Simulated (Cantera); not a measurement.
Source: NASA polynomial tables (part measured, part estimated), evaluated in Cantera. Values are per mole of reaction as written; species without (g) are pure solids or liquids, kept so even where they would boil at 1 bar. VO: taken at fixed stoichiometry.

**Question.** Between 300 and 2048 K, where is each reaction favourable under standard conditions?
- V₂O₄ ⇌ 4 O(g) + 2 V
- 2 VO + 2 V₂O₅ ⇌ 3 V₂O₄
- V₂O₅ ⇌ O₃(g) + 2 VO

**Answer.** 
- V₂O₄ ⇌ 4 O(g) + 2 V: ΔG° is 2244 kJ at 300 K and 1270 kJ at 2048 K; it stays positive (K < 1). ΔH° is 2271 kJ and ΔS° 489 J/K at 2048 K.
- 2 VO + 2 V₂O₅ ⇌ 3 V₂O₄: ΔG° is -308 kJ at 300 K and -282 kJ at 2048 K; it stays negative (K > 1). ΔH° is -64 kJ and ΔS° 106 J/K at 2048 K.
- V₂O₅ ⇌ O₃(g) + 2 VO: ΔG° is 773 kJ at 300 K and 539 kJ at 2048 K; it stays positive (K < 1). ΔH° is 765 kJ and ΔS° 110 J/K at 2048 K.
